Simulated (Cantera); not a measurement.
Input: 1 mol FeS, a varied amount of O2, 8 mol CO2, equilibrated at 7.50 Torr.

These are equilibrium values from Cantera (NASA tables, ideal gas, pure condensed phases), not measurements of a reactor. Candidate condensed phases: C, Fe, Fe(CO)5, FeO, FeS, FeSO4, FeS2, Fe2O3, Fe2(SO4)3, Fe3O4, S; 25 gas species. Metal and sulfide melt together well below either melting point, which pure phases cannot show. Mutual solubility and eutectic melting of coexisting phases are not modelled. The tables' stoichiometric FeO is somewhat more stable than real wüstite, so its field is too wide. FeO, FeS: taken at fixed stoichiometry. The numbers say what is thermodynamically allowed, not how fast it happens.

Stable condensed phases, one row left out:

```
T in K \ n(O2) in mol
         0.33 0.41 0.51 0.65 0.81    1  1.3  1.6    2  2.5  3.2    4
   1800     A    A    A    A    A    A    A    B    B    B    B    B
   1700     A    A    A    A    A    A    A    B    B    B    B    B
   1600     A    A    A    A    A    A    A    B    B    B    B    B
   1500     A    A    A    A    A    A    A    B    B    B    B    B
   1300     A    A    A    A    A    A    C    B    D    D    D    D
   1200     E    E    E    E    E    A    B    B    D    D    D    D
   1100     F    F    F    F    F    F    F    B    D    D    D    D
   1000     F    F    F    F    F    F    F    B    D    D    D    D
    900     F    F    F    F    F    F    F    B    D    D    D    D
    800     F    F    F    F    F    F    F    F    D    D    D    D
    700     G    H    H    H    H    H    H    H    I    I    I    I
```

A: FeO; B: Fe3O4; C: FeO + Fe3O4; D: Fe2O3; E: FeO + FeS; F: FeS + Fe3O4; G: FeS + FeS2 + Fe3O4; H: FeS2 + Fe3O4; I: Fe2O3 + Fe2(SO4)3.

Q: Give the row for 1400 K.

A: 0.33: FeO; 0.41: FeO; 0.51: FeO; 0.65: FeO; 0.81: FeO; 1: FeO; 1.3: FeO; 1.6: Fe3O4; 2: Fe3O4; 2.5: Fe2O3; 3.2: Fe2O3; 4: Fe2O3.
